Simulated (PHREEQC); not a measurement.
PHREEQC input (ion-association model, wateq4f.dat):

```
SOLUTION_MASTER_SPECIES
  An  An-  0  An  62.0  # stands for a non-complexing anion
SOLUTION_SPECIES
  An- = An-
    -log_k 0
    -gamma 3.0 0
PHASES
  Fix_H+
    H+ = H+
    -log_k 0
SOLUTION 1
  temp 25
  units mmol/kgw
  pH 7 charge
  Cl 0.654
  Sr 0.24
  Cd 0.087
  Na 10
  An 10
END
SELECTED_OUTPUT 1
  -reset false
  -pH true
  -pe true
  -ionic_strength true
  -water true
  -totals Cd Cl Na Sr
  -molalities Hfo_wOH Hfo_wOH2+ Hfo_wO- Hfo_sOH Hfo_sOH2+ Hfo_sO- Hfo_sOHSr+2 Hfo_wOSr+ Hfo_wOSrOH Hfo_sOCd+
    Hfo_wOCd+
  -saturation_indices Cd(OH)2 CdOHCl Halite
USER_PUNCH 1
  -headings sigma psi
  10 PUNCH EDL("sigma", "Hfo"), EDL("psi", "Hfo")
PRINT
  -reset false
USE solution 1
SURFACE 1
  Hfo_wOH 0.00831461 600 3.7
  Hfo_sOH 0.000207865
EQUILIBRIUM_PHASES 1
  Fix_H+ -4 HAn 10
    -force_equality true
  O2(g) -0.68 10
END
# ... the last block is repeated for the other 12 points of pH, with NaOH or the acid as the point needs
```

Selected output (columns that matter, 13 of 13 rows; pH added in front):

```
pH	mu	Cd	Cl	Na	Sr	m_Hfo_wOH	m_Hfo_wOH2+	m_Hfo_wO-	m_Hfo_sOH	si_Cd(OH)2	si_CdOHCl	si_Halite	sigma	psi
4	0.013746	8.6895e-05	0.000654	0.01	0.00024	0.0030414	0.0052327	4.0498e-05	7.5998e-05	-9.9336	-7.0424	-6.8719	0.23132	0.18068
4.5	0.012982	8.6207e-05	0.000654	0.01	0.00024	0.0042513	0.0039587	0.00010459	0.00010588	-8.9322	-6.5398	-6.8693	0.17173	0.16688
5	0.012361	8.1537e-05	0.000654	0.01	0.00023998	0.0051824	0.0029215	0.0002106	0.0001262	-7.9524	-6.0588	-6.8671	0.12094	0.15019
5.5	0.011836	6.0042e-05	0.000654	0.01	0.00023993	0.0057946	0.0021641	0.00035545	0.00012639	-7.0818	-5.6868	-6.8648	0.081505	0.13119
6	0.011393	2.3074e-05	0.000654	0.01	0.00023967	0.00614	0.0016496	0.00052355	0.00010717	-6.4942	-5.5974	-6.8622	0.052605	0.11008
6.5	0.011098	4.2478e-06	0.000654	0.01	0.00023818	0.0062991	0.0013296	0.00068364	9.5136e-05	-6.2272	-5.8293	-6.8607	0.032256	0.086696
7	0.0109	5.7674e-07	0.000654	0.01	0.00022865	0.0063612	0.0011308	0.0008198	8.6399e-05	-6.0932	-6.1948	-6.8598	0.018434	0.061532
7.5	0.01074	9.6563e-08	0.000654	0.010062	0.00019079	0.0063782	0.00097881	0.00095214	5.9226e-05	-5.8689	-6.4702	-6.8565	0.0091527	0.03573
8	0.01076	2.6279e-08	0.000654	0.010339	0.00013119	0.0063566	0.00084936	0.0010898	2.3627e-05	-5.4364	-6.5377	-6.8448	0.0023133	0.0097096
8.5	0.010769	7.4071e-09	0.00065399	0.010619	6.5316e-05	0.0062864	0.00073961	0.001224	8.138e-06	-4.9932	-6.5946	-6.8332	-0.0040019	-0.016599
9	0.010811	1.2221e-09	0.00065399	0.0109	1.4311e-05	0.0061947	0.00064484	0.0013633	5.1681e-06	-4.7976	-6.8991	-6.8221	-0.011453	-0.043032
9.5	0.010944	1.6629e-10	0.00065399	0.011192	1.9054e-06	0.0061022	0.00055717	0.001531	5.0621e-06	-4.7325	-7.3342	-6.8111	-0.02202	-0.069242
10	0.011201	3.0249e-11	0.00065398	0.011635	2.4672e-07	0.0059466	0.00045299	0.0017883	5.524e-06	-4.6759	-7.7781	-6.7952	-0.03781	-0.094166
```
